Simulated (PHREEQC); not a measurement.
Part of a PHREEQC output (ion-association model, wateq4f.dat) (species under 1e-09 mol/kgw left out):

```
Initial solution 1.

-----------------------------Solution composition------------------------------

	Elements           Molality       Moles

	F                 3.553e-02   3.553e-02
	N(-3)             5.400e-04   5.400e-04
	S(6)              5.900e-04   5.900e-04
	Si                2.700e-04   2.700e-04
	Tma               9.100e-04   9.100e-04

----------------------------Description of solution----------------------------

                                       pH  =   2.356      Charge balance
                                       pe  =   4.000
                        Activity of water  =   0.999
                 Ionic strength (mol/kgw)  =   6.921e-03
                       Mass of water (kg)  =   1.000e+00
                 Total alkalinity (eq/kg)  =  -3.526e-02
                       Temperature (°C)  =  25.00
                  Electrical balance (eq)  =  -9.758e-19
 Percent error, 100*(Cat-|An|)/(Cat+|An|)  =  -0.00
                               Iterations  =  11
                                  Total H  = 1.110488e+02
                                  Total O  = 5.550858e+01

----------------------------Distribution of species----------------------------

                                               Log       Log       Log    mole V
   Species          Molality    Activity  Molality  Activity     Gamma  cm³/mol

   H+              4.762e-03   4.403e-03    -2.322    -2.356    -0.034      0.00
   H2O             5.551e+01   9.993e-01     1.744    -0.000     0.000     18.07
F             3.553e-02
   HF              2.547e-02   2.551e-02    -1.594    -1.593     0.001     (0)
   F-              4.224e-03   3.864e-03    -2.374    -2.413    -0.039     (0)
   H2F2            1.693e-03   1.696e-03    -2.771    -2.771     0.001     (0)
   HF2-            4.135e-04   3.782e-04    -3.384    -3.422    -0.039     (0)
   SiF6-2          2.700e-04   1.914e-04    -3.569    -3.718    -0.149     (0)
N(-3)         5.400e-04
   NH4+            5.378e-04   4.926e-04    -3.269    -3.307    -0.038     (0)
   NH4SO4-         2.165e-06   1.986e-06    -5.665    -5.702    -0.037     (0)
S(6)          5.900e-04
   SO4-2           4.417e-04   3.130e-04    -3.355    -3.504    -0.150     (0)
   HSO4-           1.461e-04   1.340e-04    -3.835    -3.873    -0.038     (0)
   NH4SO4-         2.165e-06   1.986e-06    -5.665    -5.702    -0.037     (0)
Si            2.700e-04
   SiF6-2          2.700e-04   1.914e-04    -3.569    -3.718    -0.149     (0)
Tma           9.100e-04
   Tma+            9.100e-04   8.333e-04    -3.041    -3.079    -0.038     (0)

------------------------------Saturation indices-------------------------------

  Phase               SI** log IAP   log K(298 K,   1 atm)

  Chalcedony       -6.44    -10.00   -3.55  SiO2
  Cristobalite     -6.41    -10.00   -3.59  SiO2
  H2(g)           -12.71    -15.86   -3.15  H2
  H2O(g)           -1.51     -0.00    1.51  H2O
  NH3(g)          -11.97    -10.20    1.77  NH3
  O2(g)           -57.76    -60.66   -2.89  O2
  Quartz           -6.02    -10.00   -3.98  SiO2
  Silicagel        -6.98    -10.00   -3.02  SiO2
  SiO2(a)          -7.28    -10.00   -2.71  SiO2

**For a gas, SI = log10(fugacity). Fugacity = pressure * phi / 1 atm.
  For ideal gases, phi = 1.
```

Task: What share of the S does its main species hold, and what mean charge does dissolved S carry?

Result: SO4-2 holds 75 % of the S; over all its species the charge per S is -1.75.

No solid was allowed to form. Species that the database lacks are ignored. (CH3)4N+ isn't in the database: it is added as a free cation with an ion size of 4 Å. wateq4f.dat counts part of the HF as a dimer, H2F2, which phreeqc.dat doesn't know; its constant is uncertain. SiF6-2 is the database's only silicon fluoride. Rows of some solids may be left out of the saturation table. The pe isn't typed and stays at its default of 4, so the indices of metals, sulfur and redox gases mean little.
